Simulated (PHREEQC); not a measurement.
PHREEQC input (ion-association model, phreeqc.dat):

```
SOLUTION 1
  temp 20
  units mmol/kgw
  pH 7 charge
  F 1.46
  Na 0.26
END
```

Output (species under 1e-08 mol/kgw left out):

```
Initial solution 1.

-----------------------------Solution composition------------------------------

	Elements           Molality       Moles

	F                 1.460e-03   1.460e-03
	Na                2.600e-04   2.600e-04

----------------------------Description of solution----------------------------

                                       pH  =   3.252      Charge balance
                                       pe  =   4.000
    Specific Conductance (µS/cm,  20°C)  = 226
                        Density (g/cm³)  =   0.99823
                               Volume (L)  =   1.00181
                        Activity of water  =   1.000
                 Ionic strength (mol/kgw)  =   8.372e-04
                       Mass of water (kg)  =   1.000e+00
                 Total alkalinity (eq/kg)  =  -1.200e-03
                       Temperature (°C)  =  20.00
                  Electrical balance (eq)  =   1.454e-16
 Percent error, 100*(Cat-|An|)/(Cat+|An|)  =   0.00
                               Iterations  =   7
                                  Total H  = 1.110136e+02
                                  Total O  = 5.550622e+01

----------------------------Distribution of species----------------------------

                                               Log       Log       Log    mole V
   Species          Molality    Activity  Molality  Activity     Gamma  cm³/mol

   H+              5.774e-04   5.597e-04    -3.239    -3.252    -0.013      0.00
   H2O             5.551e+01   1.000e+00     1.744    -0.000     0.000     18.05
F             1.460e-03
   F-              8.353e-04   8.085e-04    -3.078    -3.092    -0.014     -1.39
   HF              6.207e-04   6.209e-04    -3.207    -3.207     0.000     12.26
   HF2-            1.908e-06   1.847e-06    -5.719    -5.734    -0.014     21.81
   NaF             1.170e-07   1.171e-07    -6.932    -6.932     0.000      7.06
Na            2.600e-04
   Na+             2.599e-04   2.516e-04    -3.585    -3.599    -0.014     -1.77
   NaF             1.170e-07   1.171e-07    -6.932    -6.932     0.000      7.06

------------------------------Saturation indices-------------------------------

  Phase               SI** log IAP   log K(293 K,   1 atm)

  H2(g)           -14.54    -17.63   -3.09  H2
  H2O(g)           -1.63     -0.00    1.63  H2O
  O2(g)           -55.90    -58.76   -2.85  O2

**For a gas, SI = log10(fugacity). Fugacity = pressure * phi / 1 atm.
  For ideal gases, phi = 1.
```

No solid was allowed to form. Complexes and solids missing from the database can't appear. Rows of some solids may be left out of the saturation table. The pe isn't typed and stays at its default of 4, so the indices of metals, sulfur and redox gases mean little.
